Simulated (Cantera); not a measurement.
An adiabatic, constant-pressure homogeneous reactor starts with C2H4 : O2 : N2 = 1 : 4.92 : 14.8 (molar parts), at 1025 K and 1.80 bar.

Cantera simulation using GRI-Mech 3.0 (53 species, 325 reactions); the numbers are that mechanism's predictions, not measurements. GRI-Mech 3.0 was tuned for natural gas; its chemistry of ethylene as a main component is partial and can be far from experiment.

**Question.** Predict: time of steepest temperature rise; temperature at 0.200 s; equilibrium temperature; x(O2) at 0.200 s; x(HCO) at 0.200 s; x(CO) at 0.200 s; x(N2O) at 0.200 s.

**Answer.** 
| Item | Value |
|---|---|
| time of steepest temperature rise | 66.6 ms |
| temperature at 0.200 s | 2495 K |
| equilibrium temperature | 2495 K |
| x(O2) at 0.200 s | 0.0859 (gas-phase equilibrium 0.0859) |
| x(HCO) at 0.200 s | 1.39e-9 (gas-phase equilibrium 1.39e-9) |
| x(CO) at 0.200 s | 0.00804 (gas-phase equilibrium 0.00804) |
| x(N2O) at 0.200 s | 9.69e-7 (gas-phase equilibrium 9.69e-7) |
